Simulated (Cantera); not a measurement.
Reactions in the system Cl-Cs-H-N

Standard-state values (1 bar) from the NASA 1993 polynomials, evaluated with Cantera. Values are per mole of reaction as written; species without (g) are pure solids or liquids, kept so even where they would boil at 1 bar.

2 CsCl + N2(g) + 4 H2(g) → 2 NH4Cl + 2 Cs(g)

| T (K) | ΔH° (kJ) | ΔS° (J/K) | ΔG° (kJ) | log10 K |
|---|---|---|---|---|
| 300 | 409.5 | -375.8 | 522.2 | -90.93 |
| 350 | 408.1 | -380.1 | 541.1 | -80.76 |
| 375 | 407.7 | -381.3 | 550.7 | -76.70 |
| 400 | 407.4 | -382.1 | 560.2 | -73.15 |
| 425 | 407.3 | -382.4 | 569.8 | -70.03 |
| 450 | 407.3 | -382.3 | 579.3 | -67.24 |
